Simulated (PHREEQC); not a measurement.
Part of a PHREEQC output (ion-association model, wateq4f.dat) (species under 1e-09 mol/kgw left out):

```
Initial solution 1.

-----------------------------Solution composition------------------------------

	Elements           Molality       Moles

	Br                1.300e-02   1.300e-02
	Cl                4.200e-02   4.200e-02
	Ni                2.100e-02   2.100e-02

----------------------------Description of solution----------------------------

                                       pH  =   1.963      Charge balance
                                       pe  =   4.000
                        Activity of water  =   0.999
                 Ionic strength (mol/kgw)  =   7.349e-02
                       Mass of water (kg)  =   1.000e+00
                 Total alkalinity (eq/kg)  =  -1.300e-02
                       Temperature (°C)  =  25.00
                  Electrical balance (eq)  =   1.626e-11
 Percent error, 100*(Cat-|An|)/(Cat+|An|)  =   0.00
                               Iterations  =   9
                                  Total H  = 1.110254e+02
                                  Total O  = 5.550622e+01

----------------------------Distribution of species----------------------------

                                               Log       Log       Log    mole V
   Species          Molality    Activity  Molality  Activity     Gamma  cm³/mol

   H+              1.300e-02   1.089e-02    -1.886    -1.963    -0.077      0.00
   H2O             5.551e+01   9.985e-01     1.744    -0.001     0.000     18.07
Br            1.300e-02
   Br-             1.268e-02   1.013e-02    -1.897    -1.995    -0.098     (0)
   NiBr+           3.230e-04   2.580e-04    -3.491    -3.588    -0.098     (0)
Cl            4.200e-02
   Cl-             4.103e-02   3.227e-02    -1.387    -1.491    -0.104     (0)
   NiCl+           8.176e-04   6.531e-04    -3.087    -3.185    -0.098     (0)
   NiCl2           7.524e-05   7.653e-05    -4.124    -4.116     0.007     (0)
Ni            2.100e-02
   Ni+2            1.978e-02   8.057e-03    -1.704    -2.094    -0.390     (0)
   NiCl+           8.176e-04   6.531e-04    -3.087    -3.185    -0.098     (0)
   NiBr+           3.230e-04   2.580e-04    -3.491    -3.588    -0.098     (0)
   NiCl2           7.524e-05   7.653e-05    -4.124    -4.116     0.007     (0)

------------------------------Saturation indices-------------------------------

  Phase               SI** log IAP   log K(298 K,   1 atm)

  Bunsenite       -10.62      1.83   12.45  NiO
  H2(g)           -11.93    -15.08   -3.15  H2
  H2O(g)           -1.51     -0.00    1.51  H2O
  Ni(OH)2          -8.97      1.83   10.80  Ni(OH)2
  O2(g)           -59.34    -62.23   -2.89  O2

**For a gas, SI = log10(fugacity). Fugacity = pressure * phi / 1 atm.
  For ideal gases, phi = 1.
```

Task: What share of the Ni does its main species hold, and what mean charge does dissolved Ni carry?

Result: Ni+2 holds 94 % of the Ni; over all its species the charge per Ni is 1.94.

Precipitation was switched off in this run. Rows of some solids may be left out of the saturation table. The pe isn't typed and stays at its default of 4, so the indices of metals, sulfur and redox gases mean little.
